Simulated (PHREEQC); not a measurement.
A made-up water analysis in mg/kgw, 45 °C, pH 5.89, pe 12.4: Na 2.05; K 0.282; Ca 4.97; Mg 2.63; Cl 1.13; S(6) as SO4 16.4; Alkalinity as HCO3 11.7; Si as SiO2 0.71; Zn 0.00544; B 0.00942; Ba 1.11.

Valence states are taken as typed.

All values are PHREEQC results (ion-association model, phreeqc.dat), not measurements.

Precipitation was switched off in this run.

Problem. What charge-balance error does the model give?

Solution. charge-balance error 1.1 %.

Problem. In which forms is S present?

Solution. SO4-2 95 %, MgSO4 2.8 %, CaSO4 1.8 % of the S.

Saturation is exceeded, for instance for Barite; the values hold only as long as no solid forms. At this temperature some constants are extrapolated from 25 °C, and those without enthalpy data are left unchanged.
